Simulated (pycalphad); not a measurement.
Source of the numbers: pycalphad with the COST 507 light-alloy database (1999); pressure 1 atm. The database dates from 1999; later assessments differ in places, in temperatures and in the compounds included. Amounts are mole fractions of atoms. Diffusion is slow at the low end, where real alloys seldom reach equilibrium.

Give the equilibrium state of Cu-74.8Si (at.%) at 1102 °C.

LIQUID, fraction 0.549, with 54.1 Si at.%; DIAMOND_A4, fraction 0.451, with 100 Si at.%.

Give the equilibrium state of Cu-74.8Si (at.%) at 277 °C.


```
T = 550.00 K, P = 101325 Pa, N = 1 mol of atoms
G = -14793 J/mol, H = 6609 J/mol, S = 38.91 J/(mol K)  (SER reference)
chemical potentials (J/mol): Cu -22560, Si -12177
phase             fraction      x(Cu)      x(Si)
DIAMOND_A4          0.6684       none     1.0000
CU19SI6_ETA         0.3316     0.7600     0.2400
```

Database names, with the compositions (at.%) that they take in these runs: CU19SI6_ETA: Cu 76 Si 24. DIAMOND_A4 is diamond (Si). An entry "none" or "no" means that the model of the phase leaves that element out.
